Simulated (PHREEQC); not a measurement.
NaOH is added in steps, without added water, to 1 kg of water holding 2.3 mmol/kgw (NH4)2SiF6, at 25 °C. Oxygen alone is held at its pressure in air (log pO2 = -0.68). CO2 from the air is kept out. Solids allowed: Chalcedony. Others were left out.

Base run: PHREEQC, ion-association model, wateq4f.dat. Each further column changes one thing. The table gives pH.

```tsv
NaOH added (mol)	base	(NH4)2SiF6 replaced by (NH4)2SO4 at the same molality	temperature from 25 to 90 °C	(NH4)2SiF6 replaced by NH4HCO3 at the same molality	no solid may form
0	3.20	5.86	3.46	7.77	3.22
0.0021	3.73	9.21	…	9.63	3.81
0.0042	4.12	10.15	4.03	10.57	4.26
0.00525	4.28	10.85	4.17	10.97	4.44
0.00735	4.57	11.40	4.53	11.42	4.76
0.00945	8.04	11.64	6.47	11.64	7.98
0.01155	9.27	11.79	…	11.79	9.14
0.01365	10.01	11.90	8.51	11.90	9.71
0.01575	10.57	11.99	…	11.99	…
0.0168	10.92	12.03	…	12.03	10.92
0.0189	11.39	12.09	9.86	12.09	11.39
0.021	11.62	12.15	10.06	12.15	11.62
```

Problem. What belongs in the gaps?

Solution. 
- 0.0021, temperature from 25 to 90 °C: 3.76
- 0.01155, temperature from 25 to 90 °C: 7.68
- 0.01575, temperature from 25 to 90 °C: 9.24
- 0.01575, no solid may form: 10.46
- 0.0168, temperature from 25 to 90 °C: 9.51

SiF6-2 is the database's only silicon fluoride.  Constants without temperature data keep their 25 °C values here. In at least one series the solution becomes supersaturated in solids that the run did not let form, among them Chalcedony. Solids allowed in the column '(NH4)2SiF6 replaced by (NH4)2SO4 at the same molality': Mirabilite. Solids allowed in the column '(NH4)2SiF6 replaced by NH4HCO3 at the same molality': Nahcolite, Natron.
